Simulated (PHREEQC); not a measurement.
PHREEQC input (ion-association model, phreeqc.dat):

```
SOLUTION 1
  temp 25
  units mmol/kgw
  pH 7 charge
  F 25.26
  N(-3) 7.46
  Si 3.6
END
```

Output (species under 1e-12 mol/kgw left out):

```
Initial solution 1.

-----------------------------Solution composition------------------------------

	Elements           Molality       Moles

	F                 2.526e-02   2.526e-02
	N(-3)             7.460e-03   7.460e-03
	Si                3.600e-03   3.600e-03

----------------------------Description of solution----------------------------

                                       pH  =   2.948      Charge balance
                                       pe  =   4.000
    Specific Conductance (µS/cm,  25°C)  = 999
                        Density (g/cm³)  =   0.99745
                               Volume (L)  =   1.00328
                        Activity of water  =   1.000
                 Ionic strength (mol/kgw)  =   1.221e-02
                       Mass of water (kg)  =   1.000e+00
                 Total alkalinity (eq/kg)  =  -1.780e-02
                       Temperature (°C)  =  25.00
                  Electrical balance (eq)  =  -2.164e-12
 Percent error, 100*(Cat-|An|)/(Cat+|An|)  =  -0.00
                               Iterations  =   7
                                  Total H  = 1.110464e+02
                                  Total O  = 5.550657e+01

----------------------------Distribution of species----------------------------

                                               Log       Log       Log    mole V
   Species          Molality    Activity  Molality  Activity     Gamma  cm³/mol

   H+              1.242e-03   1.126e-03    -2.906    -2.948    -0.042      0.00
   OH-             1.008e-11   8.986e-12   -10.996   -11.046    -0.050     -4.02
   H2O             5.551e+01   9.997e-01     1.744    -0.000     0.000     18.07
F             2.526e-02
   SiF6-2          3.512e-03   2.263e-03    -2.454    -2.645    -0.191     42.87
   HF              2.494e-03   2.501e-03    -2.603    -2.602     0.001     12.50
   F-              1.662e-03   1.481e-03    -2.779    -2.829    -0.050     -1.24
   HF2-            1.590e-05   1.421e-05    -4.799    -4.847    -0.049     22.14
N(-3)         7.460e-03
   NH4+            7.460e-03   6.623e-03    -2.127    -2.179    -0.052     18.03
   NH3             3.342e-09   3.352e-09    -8.476    -8.475     0.001     24.42
Si            3.600e-03
   SiF6-2          3.512e-03   2.263e-03    -2.454    -2.645    -0.191     42.87
   H4SiO4          8.786e-05   8.810e-05    -4.056    -4.055     0.001     52.08
   H3SiO4-         1.292e-11   1.154e-11   -10.889   -10.938    -0.049     28.05

------------------------------Saturation indices-------------------------------

  Phase               SI** log IAP   log K(298 K,   1 atm)

  Chalcedony       -0.50     -4.05   -3.55  SiO2
  H2(g)           -13.95    -17.05   -3.10  H2
  H2O(g)           -1.50     -0.00    1.50  H2O
  NH3(g)          -10.27     -8.47    1.80  NH3
  O2(g)           -55.39    -58.29   -2.89  O2
  Quartz           -0.07     -4.05   -3.98  SiO2
  SiO2(a)          -1.34     -4.05   -2.71  SiO2

**For a gas, SI = log10(fugacity). Fugacity = pressure * phi / 1 atm.
  For ideal gases, phi = 1.
```

This is a speciation only: nothing precipitates in the calculation. SiF6-2 is the database's only silicon fluoride. Rows of some solids may be left out of the saturation table. The pe isn't typed and stays at its default of 4, so the indices of metals, sulfur and redox gases mean little. The printed conductance leaves out ions that have no diffusion coefficient in the database.
